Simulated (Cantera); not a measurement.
Cantera run, input and output.

```python
import numpy as np
import cantera as ct

gas = ct.Solution("gri30.yaml")
gas.TPX = 1173, 100000, {'C2H4': 0.0027, 'O2': 0.0055, 'N2': 1}
reactor = ct.IdealGasConstPressureReactor(gas, energy="off", clone=False)
net = ct.ReactorNet([reactor])
net.rtol, net.atol = 1e-08, 1e-18
show = ['C2H4', 'O2', 'HCN', 'N2O', 'H', 'CO2']
times = np.geomspace(0.0001, 3, 14)

steps = ct.SolutionArray(gas, extra=["t"])
rows = []
print(f"{'t/s':>10s}{'T/K':>9s}{'P/Pa':>11s}" + "".join(f"{s:>11s}" for s in show))
for t in times:
    while net.time < t:
        t_next = net.step()
        steps.append(gas.state, t=t_next)
    rows.append([np.interp(t, steps.t, y) for y in (steps.T, steps.P, *steps(*show).X.T)])
    print(f"{t:10.3e}{rows[-1][0]:9.1f}{rows[-1][1]:11.4g}" + "".join(f"{x:11.3e}" for x in rows[-1][2:]))
rate = np.gradient(steps.T, steps.t)
print("integrator steps:", len(steps.t))
if steps.T.max() > steps.T[0] + 200:
    print(f"time of steepest temperature rise: {steps.t[rate.argmax()]:.4e} s")
gas.TPX = 1173, 100000, {'C2H4': 0.0027, 'O2': 0.0055, 'N2': 1}
gas.equilibrate("TP")
print(f"equilibrium (TP): T = {gas.T:.1f} K  " + "  ".join(f"{s} {gas[s].X[0]:.3e}" for s in show))
```

Result:

```
       t/s      T/K       P/Pa       C2H4         O2        HCN        N2O          H        CO2
 1.000e-04   1173.0      1e+05  2.678e-03  5.455e-03  9.941e-24  3.438e-17  7.119e-13  1.394e-18
 2.210e-04   1173.0      1e+05  2.678e-03  5.455e-03  7.533e-23  8.207e-17  3.002e-12  1.779e-17
 4.884e-04   1173.0      1e+05  2.678e-03  5.455e-03  1.276e-21  3.150e-16  3.678e-11  4.636e-16
 1.079e-03   1173.0      1e+05  2.678e-03  5.455e-03  2.671e-19  3.219e-14  7.097e-09  1.988e-13
 2.385e-03   1173.0      1e+05  2.057e-03  4.863e-03  6.887e-09  5.161e-10  2.771e-05  2.571e-05
 5.272e-03   1173.0      1e+05  9.901e-04  3.392e-03  2.660e-08  1.966e-09  1.163e-05  1.544e-04
 1.165e-02   1173.0      1e+05  4.681e-04  2.390e-03  3.986e-08  3.539e-09  9.426e-06  3.000e-04
 2.575e-02   1173.0      1e+05  1.440e-04  1.487e-03  5.904e-08  6.030e-09  8.605e-06  4.994e-04
 5.691e-02   1173.0      1e+05  1.807e-05  7.200e-04  8.714e-08  1.064e-08  9.954e-06  7.733e-04
 1.258e-01   1173.0      1e+05  5.530e-07  1.049e-04  1.331e-07  1.228e-08  8.348e-06  1.233e-03
 2.779e-01   1173.0      1e+05  7.999e-07  4.167e-05  1.340e-07  8.631e-09  1.702e-06  1.351e-03
 6.142e-01   1173.0      1e+05  6.599e-07  2.046e-05  1.335e-07  5.949e-09  7.504e-07  1.423e-03
 1.357e+00   1173.0      1e+05  4.454e-07  9.884e-06  1.332e-07  3.708e-09  3.554e-07  1.486e-03
 3.000e+00   1173.0      1e+05  2.729e-07  4.590e-06  1.330e-07  1.946e-09  1.688e-07  1.545e-03
integrator steps: 1815
equilibrium (TP): T = 1173.0 K  C2H4 4.097e-20  O2 7.661e-17  HCN 3.261e-10  N2O 2.722e-16  H 5.828e-09  CO2 2.610e-03
```

Detailed kinetics in Cantera: GRI-Mech 3.0 (53 species, 325 reactions). GRI-Mech 3.0 was tuned for natural gas; its chemistry of ethylene as a main component is partial and can be far from experiment.
